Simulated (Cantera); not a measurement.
## Dilute partial oxidation

A perfectly stirred reactor is fed with C₂H₆ : O₂ : N₂ = 0.0022 : 0.0037 : 1 (molar parts), equivalence ratio 2.1, at 7500 Torr; it is held at 1125 K, and followed from long to short residence time.

Computed with Cantera and GRI-Mech 3.0 (53 species, 325 reactions).

```
τ (s)     x C₂H₆      x O₂      x H₂     x CO₂   x H₂O₂
------  --------  --------  --------  --------  -------
9.1      2.04e-5   7.33e-5   0.00235   0.00110  1.13e-9
3.9      2.99e-5  0.000112   0.00229  0.000981  2.47e-9
1.7      4.41e-5  0.000173   0.00220  0.000865  5.64e-9
0.72     6.63e-5  0.000272   0.00208  0.000743  1.42e-8
0.31     9.94e-5  0.000425   0.00193  0.000619  3.67e-8
0.13    0.000151  0.000665   0.00177  0.000484  1.00e-7
0.057   0.000226  0.000996   0.00159  0.000350  2.56e-7
0.024   0.000351   0.00147   0.00137  0.000213  6.66e-7
0.010   0.000574   0.00212   0.00108   9.43e-5  1.67e-6
0.0045   0.00101   0.00289  0.000658   2.02e-5  3.49e-6
```
x: mole fraction; the columns are a selection and need not sum to one.
